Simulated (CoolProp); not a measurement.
A single-stage vapour-compression cycle with the fluid: evaporating at 288.15 K (dew point), condensing at 313.15 K (bubble point), superheat 10 K, subcooling 5 K, compressor efficiency 0.6, no pressure losses. The same conditions are run with several fluids, on thermodynamics alone (safety and materials aside).

Model: reference Helmholtz-energy equation of state of each fluid (R1336mzz(Z): McLinden 2020; sulfur dioxide: Gao 2016; CF3OCH3 (HFE-143m): Akasaka 2012; isobutene: Lemmon 2005; R115: Lemmon 2016; R152A: Outcalt 1996), in CoolProp.

| fluid | cooling COP | pressure ratio | discharge temperature (K) | refrigerating effect (kJ/kg) | volumetric capacity (kJ/m³) |
|---|---|---|---|---|---|
| R1336mzz(Z) | … | 2.62 | 327.6 | 157 | 522 |
| sulfur dioxide | 6.30 | 2.28 | 383.7 | 345 | 2600 |
| CF3OCH3 (HFE-143m) | 6.30 | 2.05 | 332.3 | 167 | … |
| isobutene | 6.48 | 2.11 | … | 339 | 1820 |
| R115 | 5.98 | 1.91 | 325.4 | 86.3 | 4330 |
| R152A | 6.33 | 2.07 | … | 267 | 3460 |

### Question
Complete the blanks.

### Answer

- R1336mzz(Z), cooling COP: 6.55
- CF3OCH3 (HFE-143m), volumetric capacity (kJ/m³): 3220
- isobutene, discharge temperature (K): 333.3
- R152A, discharge temperature (K): 342.9
